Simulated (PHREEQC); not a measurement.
**Alkaline etch or developer with leach liquor: an equilibrium model**

Solution A (0.014 mol/kgw TMAH, 0.00011 mol/kgw H4SiO4 and 0.0038 mol/kgw K2CO3) is mixed with solution B (0.0076 mol H2SO4, 8.6e-05 mol Li2SO4 and 7.2e-05 mol Na2SO4 per kg of water) at 25 °C; shares are by mass of water, 1 kg in all. Oxygen alone is held at its pressure in air (log pO2 = -0.68). The system is closed to CO2. No solid was allowed to form.

The series has 11 steps of share of solution B, from 0 to 1.

All values are PHREEQC results (ion-association model, wateq4f.dat), not measurements.

Problem. Between which two steps does the pH jump most, and from what to what?

Solution. Between share of solution B = 0.5 and 0.6: from 10.26 to 3.47.

(CH3)4N+ isn't in the database: it is added as a free cation with an ion size of 4 Å.
